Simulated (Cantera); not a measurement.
Input: 1 mol TiN, 30 mol Cl2, at 2123.15 K and 1700 Pa.

These are equilibrium values from Cantera (NASA tables, ideal gas, pure condensed phases), not measurements of a reactor. Candidate condensed phases: Ti, TiCl2, TiCl3, TiCl4, TiN; 9 gas species. The tables' values for TiCl2 are old estimates; treat these amounts as uncertain. Rates play no part.

Base state: Cl 0.962, Cl2 0.0119, TiCl4 0.00888, N2 0.00872, TiCl3 0.00847, TiCl2 9.76e-5 (mole fractions); condensed: gas only.

What changes in the equilibrium state with this change: temperature from 2123.15 K to 1023.15 K?


```json
[
 {"species": "Cl2", "before": "0.0119", "after": "0.945"},
 {"species": "TiCl4", "before": "0.00888", "after": "0.0338"},
 {"species": "N2", "before": "0.00872", "after": "0.0169"},
 {"species": "Cl", "before": "0.962", "after": "0.00406"},
 {"species": "TiCl3", "before": "0.00847", "after": "5.40e-9"},
 {"species": "TiCl2", "before": "9.76e-5", "after": "<1e-9"}
]
```
